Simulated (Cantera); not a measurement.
## Reactions in the system C-K-O

Standard-state values (1 bar) from the NASA 1993 polynomials, evaluated with Cantera. Values are per mole of reaction as written; species without (g) are pure solids or liquids, kept so even where they would boil at 1 bar.

2 K + 3 CO(g) ⇌ K₂CO₃ + 2 C

```csv
T (K),ΔH° (kJ),ΔS° (J/K),ΔG° (kJ),log10 K,condensed phases
798,-811.8,-552.6,-370.9,24.28,"K(l), K₂CO₃(s), C(graphite)"
873,-807.5,-547.4,-329.6,19.72,"K(l), K₂CO₃(s), C(graphite)"
948,-802.7,-542.2,-288.8,15.91,"K(l), K₂CO₃(s), C(graphite)"
1023,-797.5,-536.8,-248.3,12.68,"K(l), K₂CO₃(s), C(graphite)"
1098,-791.8,-531.5,-208.2,9.91,"K(l), K₂CO₃(s), C(graphite)"
1173,-785.7,-526.1,-168.6,7.51,"K(l), K₂CO₃(s), C(graphite)"
1248,-751.7,-497.3,-131.1,5.49,"K(l), K₂CO₃(l), C(graphite)"
1323,-745.4,-492.4,-94.0,3.71,"K(l), K₂CO₃(l), C(graphite)"
1398,-739.3,-487.9,-57.2,2.14,"K(l), K₂CO₃(l), C(graphite)"
```
